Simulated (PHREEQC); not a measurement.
**Hard or scaling water (model solution)**

A solution holds 0.0012 mol/kgw SrCl2, 0.076 mol/kgw Na2SO4 and 0.11 mol/kgw MgSO4, at 25 °C. Closed to the air; pH follows from the charge balance.

All values are PHREEQC results (Pitzer model, pitzer.dat), not measurements.

Each row changes one thing in this solution. Precipitation was switched off in this run.

```json
[
 {"case": "as made", "HSO4- (mol/kgw)": "3.59e-7", "SI of Celestite (SrSO4)": "+1.14", "SI of Mirabilite (Na2SO4:10H2O)": "-2.48"},
 {"case": "MgSO4 left out", "HSO4- (mol/kgw)": "1.45e-7", "SI of Celestite (SrSO4)": "+1.13", "SI of Mirabilite (Na2SO4:10H2O)": "-2.49"},
 {"case": "SrCl2 from 0.0012 to 0.0006 mol/kgw", "HSO4- (mol/kgw)": "3.59e-7", "SI of Celestite (SrSO4)": "+0.84", "SI of Mirabilite (Na2SO4:10H2O)": "-2.47"},
 {"case": "MgSO4 from 0.11 to 0.165 mol/kgw", "HSO4- (mol/kgw)": "4.38e-7", "SI of Celestite (SrSO4)": "+1.13", "SI of Mirabilite (Na2SO4:10H2O)": "-2.47"},
 {"case": "MgSO4 replaced by MgBr2 at the same molality", "HSO4- (mol/kgw)": "2.08e-7", "SI of Celestite (SrSO4)": "+0.93", "SI of Mirabilite (Na2SO4:10H2O)": "-2.83"},
 {"case": "MgSO4 from 0.11 to 0.011 mol/kgw", "HSO4- (mol/kgw)": "1.73e-7", "SI of Celestite (SrSO4)": "+1.13", "SI of Mirabilite (Na2SO4:10H2O)": "-2.49"},
 {"case": "SrCl2 from 0.0012 to 0.00132 mol/kgw", "HSO4- (mol/kgw)": "3.59e-7", "SI of Celestite (SrSO4)": "+1.18", "SI of Mirabilite (Na2SO4:10H2O)": "-2.48"},
 {"case": "MgSO4 from 0.11 to 0.022 mol/kgw", "HSO4- (mol/kgw)": "1.99e-7", "SI of Celestite (SrSO4)": "+1.14", "SI of Mirabilite (Na2SO4:10H2O)": "-2.49"}
]
```

Some of these states are supersaturated (in Celestite, for instance).
